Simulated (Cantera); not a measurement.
An adiabatic, constant-pressure homogeneous reactor starts with 5.86 % C2H4, 19.7 % O2, 74.4 % N2, at 1325 K and 3.70 bar.

Model: GRI-Mech 3.0 (53 species, 325 reactions), integrated in Cantera. GRI-Mech 3.0 was tuned for natural gas; its chemistry of ethylene as a main component is partial and can be far from experiment.

x: mole fraction; the columns are a selection and need not sum to one.

```csv
t (s),T (K),x C2H4,x O2,x C2H,x CH2CO,x CH3
7.00e-6,1325,0.0586,0.197,<1e-12,3.37e-9,___
1.53e-5,1325,0.0586,0.197,<1e-12,5.69e-8,___
3.35e-5,1325,0.0585,0.197,<1e-12,1.71e-5,___
7.32e-5,2677,<1e-12,0.0397,<1e-12,<1e-12,<1e-12
0.000160,2811,<1e-12,0.0349,<1e-12,<1e-12,<1e-12
0.000350,2808,<1e-12,0.0334,<1e-12,<1e-12,<1e-12
0.000765,2802,<1e-12,0.0315,<1e-12,<1e-12,<1e-12
0.00167,2798,<1e-12,0.0303,<1e-12,<1e-12,<1e-12
0.00366,2797,<1e-12,0.0300,<1e-12,<1e-12,<1e-12
0.00800,2797,<1e-12,0.0300,<1e-12,<1e-12,<1e-12
0.0175,2797,<1e-12,0.0300,<1e-12,<1e-12,<1e-12
0.0383,2797,<1e-12,0.0300,<1e-12,<1e-12,<1e-12
0.0837,2797,<1e-12,0.0300,<1e-12,<1e-12,<1e-12
0.183,2797,<1e-12,0.0300,<1e-12,<1e-12,<1e-12
0.400,2797,<1e-12,0.0300,<1e-12,<1e-12,<1e-12
```

What belongs in the gaps?


- 7.00e-6, x CH3: 2.59e-9
- 1.53e-5, x CH3: 4.18e-8
- 3.35e-5, x CH3: 1.19e-5
